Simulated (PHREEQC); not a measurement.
Model water analysis in mmol/kgw, 25 °C, pH 7.64:

```csv
constituent,mmol/kgw
Na,56
K,0.00154
Ca,11.6
Mg,4.18
Cl,61.4
S(6),13.1
Alkalinity (meq/kgw),0.0833
Br,0.034
B,0.107
Sr,0.301
Mn(2),2.33
Ba,0.02
```

Valence states are taken as typed.

The numbers come from PHREEQC with the ion-association model, phreeqc.dat.

This is a speciation only: nothing precipitates in the calculation.

What ionic strength does the model give?

ionic strength 0.106 mol/kgw.

In which forms is Ba present?

Ba+2 64 %, BaSO4 36 % of the Ba.

The solution is supersaturated, for example in Barite, Rhodochrosite, so a real one may precipitate; this is no full list.
